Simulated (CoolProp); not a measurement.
The fluid at 293.15 K and 4.03 MPa flows at 3 m/s in a round tube of 1 mm bore and 1.5 µm roughness, fully developed (64/Re and Nu = 3.66 if laminar; Colebrook and Gnielinski if turbulent). The same conditions are run with several fluids, on thermodynamics alone (safety and materials aside).

Computed with CoolProp (reference Helmholtz-energy equation of state of each fluid (ethanol: Schroeder 2014; R125: Lemmon 2005; R236FA: Pan 2012; R227EA: Lemmon 2016; n-dodecane: Lemmon 2004)).

Task: Rank ethanol, R125, R236FA, R227EA, n-dodecane by Reynolds number, highest first.

Result: R125 (22500), R227EA (15500), R236FA (12800), ethanol (1950), n-dodecane (1440)

```json
[
 {"fluid": "ethanol", "Darcy friction factor": "0.0329", "pressure drop (Pa/m)": "117000", "heat-transfer coefficient (W/(m² K))": "609", "mass flow (kg/h)": "6.73"},
 {"fluid": "R125", "Darcy friction factor": "0.0283", "pressure drop (Pa/m)": "159000", "heat-transfer coefficient (W/(m² K))": "8500", "mass flow (kg/h)": "10.6"},
 {"fluid": "R236FA", "Darcy friction factor": "0.0314", "pressure drop (Pa/m)": "197000", "heat-transfer coefficient (W/(m² K))": "7110", "mass flow (kg/h)": "11.8"},
 {"fluid": "R227EA", "Darcy friction factor": "0.0303", "pressure drop (Pa/m)": "195000", "heat-transfer coefficient (W/(m² K))": "6920", "mass flow (kg/h)": "12.2"},
 {"fluid": "n-dodecane", "Darcy friction factor": "0.0444", "pressure drop (Pa/m)": "150000", "heat-transfer coefficient (W/(m² K))": "505", "mass flow (kg/h)": "6.38"}
]
```

Transport values come from each fluid's own correlations; those of R236FA, R227EA are estimates that may be off by 10 % or more.
